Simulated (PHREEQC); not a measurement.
A solution holds 2.1 mmol/kgw CuCl2, 2.3 mmol/kgw HBF4 and 1.3 mmol/kgw NaCl, at 20 °C. It is in equilibrium with CO2 at log p = -3.4 (atm). Otherwise closed; pH follows from the charge balance.

The numbers come from PHREEQC with the ion-association model, wateq4f.dat.

Give the saturation index SI = log(IAP/K) of CuF2:2H2O (CuF2:2H2O), Tenorite (CuO), before anything precipitates. Which could form?

CuF2:2H2O -4.47; Tenorite -5.36. All of them are undersaturated. (pH 2.65.)

Real BF4- forms and hydrolyses slowly; the run takes it at equilibrium.

A positive SI says that a solid can form, not how fast.
